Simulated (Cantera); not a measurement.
Input (Python, Cantera) and output of one run.

```python
import numpy as np
import cantera as ct

gas_names = """
    O2 N2
""".split()
cond_names = """
    V(cr) VN(s) VO(s) V2O3(s) V2O4(II) V2O5(L)
""".split()


# ... load() reads the species with a 1 bar reference pressure and builds the phases ...
species = {s.name: s for s in load("nasa_gas.yaml", gas_names) + load("nasa_condensed.yaml", cond_names)}
T = 1300
g = {n: (s.thermo.h(T) - T * s.thermo.s(T)) / (ct.gas_constant * T * np.log(10)) for n, s in species.items()}
valid = cond_names  # the entries whose range holds T


def stable(la, lb):
    # potentials (over RT ln 10) of the two non-metals from log10 p(O2) and log10 p(N2) in bar
    mu = {}
    mu["O"] = (g["O2"] + la) / 2
    mu["N"] = (g["N2"] + lb) / 2
    cost = {}
    for n in valid:
        c = species[n].composition
        cost[n] = (g[n] - sum(c.get(e, 0) * m for e, m in mu.items())) / c["V"]
    return min(cost, key=cost.get)


results = []
for lb in [0, -1.2, -2.4, -3.6, -4.9, -6.1, -7.3, -8.5, -9.7, -10.9, -12.1, -13.4, -14.6, -15.8, -17]:
    row = [stable(la, lb) for la in [-16, -15.2, -14.3, -13.5, -12.6, -11.8, -10.9, -10.1, -9.3, -8.4, -7.6, -6.7, -5.9, -5.1, -4.2, -3.4, -2.5, -1.7, -0.8, 0]]
    results.append(row)
    print(f"{lb:6.1f}  " + " ".join(f"{valid.index(n):x}" for n in row))
print("key: " + ", ".join(f"{i:x} {n}" for i, n in enumerate(valid)))
```

Output:

```
   0.0  3 3 3 3 3 3 3 3 3 4 4 4 4 4 4 4 4 5 5 5
  -1.2  3 3 3 3 3 3 3 3 3 4 4 4 4 4 4 4 4 5 5 5
  -2.4  3 3 3 3 3 3 3 3 3 4 4 4 4 4 4 4 4 5 5 5
  -3.6  3 3 3 3 3 3 3 3 3 4 4 4 4 4 4 4 4 5 5 5
  -4.9  3 3 3 3 3 3 3 3 3 4 4 4 4 4 4 4 4 5 5 5
  -6.1  3 3 3 3 3 3 3 3 3 4 4 4 4 4 4 4 4 5 5 5
  -7.3  3 3 3 3 3 3 3 3 3 4 4 4 4 4 4 4 4 5 5 5
  -8.5  3 3 3 3 3 3 3 3 3 4 4 4 4 4 4 4 4 5 5 5
  -9.7  3 3 3 3 3 3 3 3 3 4 4 4 4 4 4 4 4 5 5 5
 -10.9  3 3 3 3 3 3 3 3 3 4 4 4 4 4 4 4 4 5 5 5
 -12.1  3 3 3 3 3 3 3 3 3 4 4 4 4 4 4 4 4 5 5 5
 -13.4  3 3 3 3 3 3 3 3 3 4 4 4 4 4 4 4 4 5 5 5
 -14.6  3 3 3 3 3 3 3 3 3 4 4 4 4 4 4 4 4 5 5 5
 -15.8  3 3 3 3 3 3 3 3 3 4 4 4 4 4 4 4 4 5 5 5
 -17.0  3 3 3 3 3 3 3 3 3 4 4 4 4 4 4 4 4 5 5 5
key: 0 V(cr), 1 VN(s), 2 VO(s), 3 V2O3(s), 4 V2O4(II), 5 V2O5(L)
```

Source: NASA polynomial tables (part measured, part estimated), evaluated in Cantera. VN, VO: taken at fixed stoichiometry. Not in the tables: V3O5 to V6O13, V2N.
